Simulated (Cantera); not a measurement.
**Thermodynamics of silicon oxide and oxynitride deposition, feed HMDSO + O2 + N2**

Input: 1 mol HMDSO, 0.64 mol O2, a varied amount of N2, equilibrated at 3.75 Torr.

Method: chemical equilibrium by Gibbs-energy minimisation in Cantera with the NASA 1993 tables (ideal gas, pure condensed phases). Candidate condensed phases: C, C6H6, C7H8, C8H18, H2O, Si, SiC, SiO2, Si2N2O, Si3N4; 151 gas species. The feed counts by its element totals alone. N2 is the only nitrogen source here; it is nearly inert below about 1500 K, so the nitride shown seldom forms there in practice. Mutual solubility and eutectic melting of coexisting phases are not modelled. The numbers say what is thermodynamically allowed, not how fast it happens.

Stable condensed phases:

```
T in K \ n(N2) in mol
          23  37  50  63  76  90 100 120 130 140 160 170
   2048    A   A   A   A   A   A   A   A   A   A   A   A
   1898    A   A   A   A   A   A   A   A   A   A   A   A
   1748    A   A   A   A   A   A   A   A   A   A   A   A
   1598    A   A   A   A   A   A   A   A   A   A   A   A
   1448    B   B   B   C   C   C   C   A   A   A   A   A
   1298    B   B   B   B   B   B   B   B   B   B   B   B
   1148    B   B   B   B   B   B   B   B   B   B   B   B
    998    D   D   D   D   D   D   B   B   B   B   B   B
    848    D   D   D   D   D   D   D   D   D   D   D   D
    698    D   D   D   D   D   D   D   D   D   D   D   D
    548    D   D   D   D   D   D   D   D   D   D   D   D
```

A: C + SiC; B: C + Si2N2O; C: C + SiC + Si2N2O; D: C + SiO2 + Si2N2O.
